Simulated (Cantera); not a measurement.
A Cantera script and what it prints.

```python
import numpy as np
import cantera as ct

gas_names = """
    H2O S2 H
""".split()
cond_names = """
    NaOH(a) NaOH(L) Na2SO4(V) Na2SO4(IV) Na2SO4(I) Na2SO4(L)
""".split()


# ... load() reads the species with a 1 bar reference pressure and builds the phases ...
species = {s.name: s for s in load("nasa_gas.yaml", gas_names) + load("nasa_condensed.yaml", cond_names)}
# Each term lists the table entries of one substance; the one whose range holds T is used.
reactions = {
    '4 NaOH + 4 H2O(g) + S2(g) = 2 Na2SO4 + 12 H(g)':
        [(-4, ['NaOH(a)', 'NaOH(L)']), (-4, ['H2O']), (-1, ['S2']), (2, ['Na2SO4(V)', 'Na2SO4(IV)', 'Na2SO4(I)', 'Na2SO4(L)']), (12, ['H'])],
}


def pick(names, T):
    return next(species[n] for n in names if species[n].thermo.min_temp <= T <= species[n].thermo.max_temp)


results = []
for label, terms in reactions.items():
    print(label)
    print("     T/K   dH/kJ  dS/(J/K)   dG/kJ   log10 K")
    for T in [548, 698, 848, 998, 1148, 1298, 1448, 1598, 1748, 1898, 2048]:
        used = [(nu, pick(names, T)) for nu, names in terms]
        dH = sum(nu * s.thermo.h(T) for nu, s in used) / 1e6
        dS = sum(nu * s.thermo.s(T) for nu, s in used) / 1e3
        dG = dH - T * dS / 1e3
        logK = -dG * 1e6 / (ct.gas_constant * T * np.log(10))
        results.append((label, T, dH, dS, dG, logK, [s.name for _, s in used]))
        print(f"{T:8g} {dH:8.1f} {dS:8.1f} {dG:8.1f} {logK:8.2f}")
```

It prints:

```
4 NaOH + 4 H2O(g) + S2(g) = 2 Na2SO4 + 12 H(g)
     T/K   dH/kJ  dS/(J/K)   dG/kJ   log10 K
     548   2430.5    539.9   2134.7  -203.47
     698   2387.3    466.6   2061.6  -154.28
     848   2400.7    484.0   1990.3  -122.60
     998   2416.5    501.1   1916.4  -100.30
    1148   2434.4    517.7   1840.0   -83.72
    1298   2497.0    571.2   1755.6   -70.65
    1448   2511.1    581.5   1669.1   -60.21
    1598   2524.8    590.5   1581.2   -51.68
    1748   2538.0    598.4   1492.0   -44.58
    1898   2551.0    605.5   1401.7   -38.58
    2048   2563.6    611.9   1310.4   -33.42
```

Source: NASA polynomial tables (part measured, part estimated), evaluated in Cantera. Condensed species are held in their standard states even where they would react or evaporate.
